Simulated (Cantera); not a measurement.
Charge: 1 mol CCl₄, 0.22 mol HCl, equilibrated at 2400 K and 0.133 bar.

Method: chemical equilibrium by Gibbs-energy minimisation in Cantera with the NASA 1993 tables (ideal gas, pure condensed phases). Candidate condensed phases: C, C₆H₆, C₇H₈, C₈H₁₈; 91 gas species. Kinetics and transport are ignored.

Base state: Cl 0.930, HCl 0.0529, Cl₂ 0.0165, C₂Cl₂ 8.95e-5, H 7.70e-5, CCl₂ 1.10e-5 (mole fractions); condensed: C(graphite).

**Question.** What changes in the equilibrium state with this change: temperature from 2400 K to 750 K?

**Answer.** 
| species | before | after |
|---|---|---|
| Cl₂ | 0.0165 | 0.872 |
| HCl | 0.0529 | 0.102 |
| CCl₄ | <1e-9 | 0.0262 |
| Cl | 0.930 | 6.94e-6 |
| C₂Cl₂ | 8.95e-5 | <1e-9 |
| H | 7.70e-5 | <1e-9 |
| CCl₂ | 1.10e-5 | <1e-9 |
| C(graphite), mol | 0.999 | 0.943 |
Gases not in the tables: chlorinated aromatics.
